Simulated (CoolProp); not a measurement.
The fluid at 437.82 K and 0.972 MPa is compressed adiabatically to 3.48 MPa with isentropic efficiency 0.9. The same conditions are run with several fluids, on thermodynamics alone (safety and materials aside).

The numbers come from the reference Helmholtz-energy equation of state of each fluid (isobutane: Bücker 2006; R123: Younglove 1994; R115: Lemmon 2016; isopentane: Lemmon 2006) in CoolProp.

```json
[
 {"fluid": "isobutane", "work (kJ/kg)": "?", "final temperature (K)": "?", "final phase": "gas", "final density (kg/m³)": "62.4"},
 {"fluid": "R123", "work (kJ/kg)": "?", "final temperature (K)": "?", "final phase": "gas", "final density (kg/m³)": "?"},
 {"fluid": "R115", "work (kJ/kg)": "?", "final temperature (K)": "483.8", "final phase": "supercritical", "final density (kg/m³)": "?"},
 {"fluid": "isopentane", "work (kJ/kg)": "56.9", "final temperature (K)": "?", "final phase": "supercritical", "final density (kg/m³)": "101"}
]
```

Question: What belongs in the gaps?

Answer: 
- isobutane, work (kJ/kg): 81.0
- isobutane, final temperature (K): 485.7
- R123, work (kJ/kg): 28.7
- R123, final temperature (K): 496.6
- R123, final density (kg/m³): 182
- R115, work (kJ/kg): 32.1
- R115, final density (kg/m³): 152
- isopentane, final temperature (K): 486.5
